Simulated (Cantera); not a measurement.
**Adiabatic ignition**

An adiabatic, constant-volume homogeneous reactor starts with CH4 : O2 : N2 : H2O = 1 : 1 : 3.76 : 0.18 (molar parts), equivalence ratio 2.0, at 1223 K and 290000 Pa.

Model: GRI-Mech 3.0 (53 species, 325 reactions), integrated in Cantera.

```csv
t (s),T (K),P (bar),x CH4,x O2,x H2O,x H2O2,x CH2O
7.00e-6,1223,2.90,0.168,0.168,0.0303,5.44e-10,4.79e-10
2.15e-5,1223,2.90,0.168,0.168,0.0303,4.60e-9,4.78e-9
6.62e-5,1223,2.90,0.168,0.168,0.0303,3.13e-8,5.26e-8
0.000204,1223,2.90,0.168,0.168,0.0303,1.26e-7,7.53e-7
0.000626,1223,2.90,0.168,0.168,0.0303,1.72e-7,1.03e-5
0.00192,1224,2.90,0.168,0.168,0.0304,2.48e-7,5.89e-5
0.00592,1226,2.91,0.168,0.168,0.0308,6.64e-7,0.000266
0.0182,1390,3.32,0.142,0.148,0.0540,1.41e-5,0.00353
0.0559,2563,7.12,4.33e-10,7.99e-6,0.150,9.10e-9,5.73e-8
0.172,2563,7.12,4.33e-10,7.99e-6,0.150,9.10e-9,5.73e-8
0.529,2563,7.12,4.33e-10,7.99e-6,0.150,9.10e-9,5.73e-8
1.63,2563,7.12,4.33e-10,7.99e-6,0.150,9.10e-9,5.73e-8
5.00,2563,7.12,4.33e-10,7.99e-6,0.150,9.10e-9,5.73e-8
```
x: mole fraction; the columns are a selection and need not sum to one.

The time of steepest temperature rise comes out as 18.6 ms and the temperature at 5.00 s is 2563 K. The equilibrium temperature is 2563 K and the x(CH4) at 5.00 s comes out as 4.33e-10 (gas-phase equilibrium 4.87e-10). The x(O2) at 5.00 s is 7.99e-6 (gas-phase equilibrium 7.99e-6). The x(H2O) at 5.00 s comes out as 0.150 (gas-phase equilibrium 0.150).
